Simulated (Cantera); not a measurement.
Cantera with NASA thermochemical tables; ideal gases at 1 bar, condensed phases pure. Values are per mole of reaction as written; species without (g) are pure solids or liquids, kept so even where they would boil at 1 bar. NbO: taken at fixed stoichiometry.

Task: Between 300 and 1525 K, where is each reaction favourable under standard conditions?
- 3 NbO2(g) + NH3(g) = N(g) + 3 NbO + 3 OH(g)

Result: 
- 3 NbO2(g) + NH3(g) = N(g) + 3 NbO + 3 OH(g): ΔG° is 28 kJ at 300 K and 168 kJ at 1525 K; it stays positive (K < 1). ΔH° is 38 kJ and ΔS° -85 J/K at 1525 K.
